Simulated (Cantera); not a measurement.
# Reactions in the system Cr-H-N-O

Standard-state values (1 bar) from the NASA 1993 polynomials, evaluated with Cantera. Values are per mole of reaction as written; species without (g) are pure solids or liquids, kept so even where they would boil at 1 bar.

4 CrN + 3 H2O2(g) ⇌ 2 NH3(g) + 2 Cr2N + 2 O3(g)

```tsv
T (K)	ΔH° (kJ)	ΔS° (J/K)	ΔG° (kJ)	log10 K
300	818.7	140.7	776.5	-135.19
873	810.5	121.4	704.5	-42.15
1073	811.4	122.3	680.1	-33.11
1273	813.3	124.0	655.5	-26.90
1473	816.9	126.5	630.5	-22.36
1673	822.5	130.1	604.8	-18.88
```

O3(g) + 2 Cr ⇌ Cr2O3

```
T (K)  ΔH° (kJ)  ΔS° (J/K)  ΔG° (kJ)  log10 K
-----  --------  ---------  --------  -------
300     -1276.8     -206.2   -1215.0   211.54
873     -1267.6     -187.3   -1104.1    66.06
1073    -1266.0     -185.7   -1066.8    51.93
1273    -1265.3     -185.0   -1029.7    42.25
1473    -1265.9     -185.5    -992.7    35.20
1673    -1268.4     -187.0    -955.5    29.83
```
